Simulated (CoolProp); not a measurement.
A single-stage vapour-compression cycle with the fluid: evaporating at 289.15 K (dew point), condensing at 321.15 K (bubble point), superheat 10 K, subcooling 5 K, compressor efficiency 0.85, no pressure losses. The same conditions are run with several fluids, on thermodynamics alone (safety and materials aside).

The numbers come from the reference Helmholtz-energy equation of state of each fluid (acetone: Lemmon 2006; chlorine: Thol 2021; n-hexane: Thol 2019; R1234ze(E): Thol 2016; n-pentane: Thol 2019; R11: Jacobsen 1992) in CoolProp.

```csv
fluid,cooling COP,pressure ratio,discharge temperature (K),refrigerating effect (kJ/kg),volumetric capacity (kJ/m³)
acetone,7.18,3.71,352.0,498,243
chlorine,6.72,2.29,376.9,233,4360
n-hexane,7.14,3.74,326.9,327,154
R1234ze(E),6.73,2.52,331.8,145,2760
n-pentane,7.11,3.10,328.1,327,469
R11,7.16,2.91,341.3,166,721
```
